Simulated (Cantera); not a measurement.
Source: NASA polynomial tables (part measured, part estimated), evaluated in Cantera. Values are per mole of reaction as written; species without (g) are pure solids or liquids, kept so even where they would boil at 1 bar. TiC: taken at fixed stoichiometry.

Between 750 and 1000 K, where is each reaction favourable under standard conditions?
- 9 TiCl2 + 3 CH2Cl2(g) ⇌ TiC + 8 TiCl3(g) + 2 CH3(g)


- 9 TiCl2 + 3 CH2Cl2(g) ⇌ TiC + 8 TiCl3(g) + 2 CH3(g): ΔG° is -269 kJ at 750 K and -578 kJ at 1000 K; it stays negative (K > 1). ΔH° is 634 kJ and ΔS° 1212 J/K at 1000 K.
